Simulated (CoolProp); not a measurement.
A single-stage vapour-compression cycle with the fluid: evaporating at 288.15 K (dew point), condensing at 335.15 K (bubble point), superheat 5 K, subcooling 0 K, compressor efficiency 0.75, no pressure losses. The same conditions are run with several fluids, on thermodynamics alone (safety and materials aside).

Values from CoolProp's reference Helmholtz-energy equation of state of each fluid (R115: Lemmon 2016; CH2F2 (R32): Tillner-Roth 1997; R21: Platzer 1990; R134a: Tillner-Roth 1994; acetone: Lemmon 2006; R245fa: Akasaka 2015). The equations of Platzer and Polt are older, rougher fits.

| fluid | cooling COP | pressure ratio | discharge temperature (K) | refrigerating effect (kJ/kg) | volumetric capacity (kJ/m³) |
|---|---|---|---|---|---|
| R115 | 2.57 | 3.12 | ___ | 48.5 | 2510 |
| CH2F2 (R32) | 3.07 | 3.21 | 384.2 | 197 | 6650 |
| R21 | 3.92 | 4.30 | 376.6 | 189 | 1060 |
| R134a | ___ | 3.61 | 351.4 | 121 | 2800 |
| acetone | 4.04 | 6.30 | ___ | 448 | 213 |
| R245fa | 3.65 | 4.84 | 342.4 | 138 | ___ |

Some entries are withheld; supply them.


- R115, discharge temperature (K): 339.8
- R134a, cooling COP: 3.33
- acetone, discharge temperature (K): 375.7
- R245fa, volumetric capacity (kJ/m³): 796
